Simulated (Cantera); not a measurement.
A perfectly stirred reactor is fed with 4.25 % C2H6, 20.1 % O2, 75.6 % N2, equivalence ratio 0.74, at 13.0 bar; it is adiabatic with a 575 K inlet, and is followed from long to short residence time, starting on the burning branch (τ in s: 0.28, 0.12, 0.055, 0.024, 0.011, 0.0048, 0.0022, 0.00096, 0.00043, 0.00019, 8.5e-05, 3.8e-05, 1.7e-05).

Detailed kinetics in Cantera: GRI-Mech 3.0 (53 species, 325 reactions). The pressure lies above the range GRI-Mech 3.0 was tuned for (to about 10 atm).

One state of this run: T (K) = 2005; x C2H6 = 6.91e-5; x O2 = 0.0588; x NO = 2.68e-5; x C2H4 = 0.000116; x OH = 0.00407. x: mole fraction; the columns are a selection and need not sum to one.

**Question.** Which value of τ (s) does it belong to?
(A) 0.024
(B) 3.8e-5
(C) 0.055
(D) 0.12

**Answer.** B, 3.8e-5
